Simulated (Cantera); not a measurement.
Feed: 1 mol AlN, 20 mol HF, equilibrated at 1700 K and 2.70 Pa.

These are equilibrium values from Cantera (NASA tables, ideal gas, pure condensed phases), not measurements of a reactor. Candidate condensed phases: Al, AlF3, AlN; 29 gas species. The tables' values for AlF2 are old estimates; treat these amounts as uncertain. Equilibrium is a limit: real reactors are often held back by kinetics, nucleation or transport.

Base state: HF 0.854, H2 0.0646, AlF3 0.0411, N2 0.0248, H 0.00720, AlF2 0.00452, AlF 0.00386 (mole fractions); condensed: gas only.

Question: What changes in the equilibrium state with this change: HF from 20 to 11 mol?

Answer: 
```csv
species,before,after
HF,0.854,0.748
H2,0.0646,0.110
AlF3,0.0411,0.0647
AlF,0.00386,0.0135
AlF2,0.00452,0.0106
N2,0.0248,0.0444
H,0.00720,0.00939
```

Question: What changes in the equilibrium state with this change: pressure from 2.70 Pa to 57.0 Pa?

Answer: 
| species | before | after |
|---|---|---|
| HF | 0.854 | 0.850 |
| H2 | 0.0646 | 0.0732 |
| AlF3 | 0.0411 | 0.0484 |
| H | 0.00720 | 0.00167 |
| N2 | 0.0248 | 0.0250 |
| AlF | 0.00386 | 0.000246 |
| AlF2 | 0.00452 | 0.00124 |
